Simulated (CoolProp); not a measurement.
A single-stage vapour-compression cycle with the fluid: evaporating at 276.15 K (dew point), condensing at 346.15 K (bubble point), superheat 5 K, subcooling 2 K, compressor efficiency 0.65, no pressure losses. The same conditions are run with several fluids, on thermodynamics alone (safety and materials aside).

Values from CoolProp's reference Helmholtz-energy equation of state of each fluid (R152A: Outcalt 1996; carbonyl sulfide: Lemmon 2006; R21: Platzer 1990; R236EA: Rui 2013; 1-butene: Lemmon 2005; the fluoroketone C6F12O (FK-5-1-12): McLinden 2015). The equations of Platzer and Polt are older, rougher fits.

Task: Rank R152A, carbonyl sulfide, R21, R236EA, 1-butene, the fluoroketone C6F12O (FK-5-1-12) by cooling COP, highest first.

Result: R21 (2.03), 1-butene (1.82), R152A (1.76), carbonyl sulfide (1.73), R236EA (1.62), the fluoroketone C6F12O (FK-5-1-12) (1.08)

| fluid | pressure ratio | discharge temperature (K) | refrigerating effect (kJ/kg) | volumetric capacity (kJ/m³) |
|---|---|---|---|---|
| R152A | 6.86 | 392.5 | 181 | 1640 |
| carbonyl sulfide | 5.05 | 435.3 | 173 | 3510 |
| R21 | 9.04 | 422.0 | 173 | 628 |
| R236EA | 9.50 | 352.2 | 83.5 | 502 |
| 1-butene | 7.15 | 370.8 | 228 | 828 |
| the fluoroketone C6F12O (FK-5-1-12) | 14.9 | 346.1 | 29.3 | 58.5 |

The compression ends wet for: the fluoroketone C6F12O (FK-5-1-12).
